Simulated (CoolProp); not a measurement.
Acetone at 293.15 K and 5.17 MPa is throttled through a valve to 1.65 MPa with no heat exchange. Each further row changes one setting.

Values from CoolProp's reference Helmholtz-energy equation of state, Lemmon 2006. It is a short technical equation, of lower accuracy than the large ones.

| case | temperature change (K) | final density (kg/m³) |
|---|---|---|
| as stated | +1.2 | ___ |
| outlet pressure 0.495 MPa | ___ | 789 |
| outlet pressure 2.15 MPa | ___ | ___ |

Question: Complete the blanks.

Answer: 
- as stated, final density (kg/m³): 790
- outlet pressure 0.495 MPa, temperature change (K): +1.7
- outlet pressure 2.15 MPa, temperature change (K): +1.1
- outlet pressure 2.15 MPa, final density (kg/m³): 791
